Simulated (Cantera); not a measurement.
A Cantera script and what it prints.

```python
import numpy as np
import cantera as ct

gas_names = """
    NO O3 NO2 O
""".split()
cond_names = """
    Cr2O3(s) Cr2O3(L) CrN(s) Cr2N(s)
""".split()


# ... load() reads the species with a 1 bar reference pressure and builds the phases ...
species = {s.name: s for s in load("nasa_gas.yaml", gas_names) + load("nasa_condensed.yaml", cond_names)}
# Each term lists the table entries of one substance; the one whose range holds T is used.
reactions = {
    '6 NO(g) + 3 Cr2O3 = 5 O3(g) + 6 CrN':
        [(-6, ['NO']), (-3, ['Cr2O3(s)', 'Cr2O3(L)']), (5, ['O3']), (6, ['CrN(s)'])],
    'NO2(g) + Cr2O3 = 5 O(g) + Cr2N':
        [(-1, ['NO2']), (-1, ['Cr2O3(s)', 'Cr2O3(L)']), (5, ['O']), (1, ['Cr2N(s)'])],
}


def pick(names, T):
    return next(species[n] for n in names if species[n].thermo.min_temp <= T <= species[n].thermo.max_temp)


results = []
for label, terms in reactions.items():
    print(label)
    print("     T/K   dH/kJ  dS/(J/K)   dG/kJ   log10 K")
    for T in [1598, 1623, 1648, 1673, 1698, 1723]:
        used = [(nu, pick(names, T)) for nu, names in terms]
        dH = sum(nu * s.thermo.h(T) for nu, s in used) / 1e6
        dS = sum(nu * s.thermo.s(T) for nu, s in used) / 1e3
        dG = dH - T * dS / 1e3
        logK = -dG * 1e6 / (ct.gas_constant * T * np.log(10))
        results.append((label, T, dH, dS, dG, logK, [s.name for _, s in used]))
        print(f"{T:8g} {dH:8.1f} {dS:8.1f} {dG:8.1f} {logK:8.2f}")
```

Result:

```
6 NO(g) + 3 Cr2O3 = 5 O3(g) + 6 CrN
     T/K   dH/kJ  dS/(J/K)   dG/kJ   log10 K
    1598   2873.1    -80.7   3002.0   -98.13
    1623   2873.8    -80.2   3004.0   -96.68
    1648   2874.6    -79.8   3006.0   -95.28
    1673   2875.4    -79.3   3008.0   -93.92
    1698   2876.3    -78.8   3010.0   -92.59
    1723   2877.2    -78.2   3012.0   -91.31
NO2(g) + Cr2O3 = 5 O(g) + Cr2N
     T/K   dH/kJ  dS/(J/K)   dG/kJ   log10 K
    1598   2245.1    582.6   1314.1   -42.95
    1623   2245.6    582.9   1299.5   -41.82
    1648   2246.2    583.3   1284.9   -40.73
    1673   2246.7    583.6   1270.4   -39.66
    1698   2247.3    583.9   1255.8   -38.63
    1723   2247.8    584.2   1241.2   -37.63
```

Standard-state values (1 bar) from the NASA 1993 polynomials, evaluated with Cantera. Condensed species are held in their standard states even where they would react or evaporate.
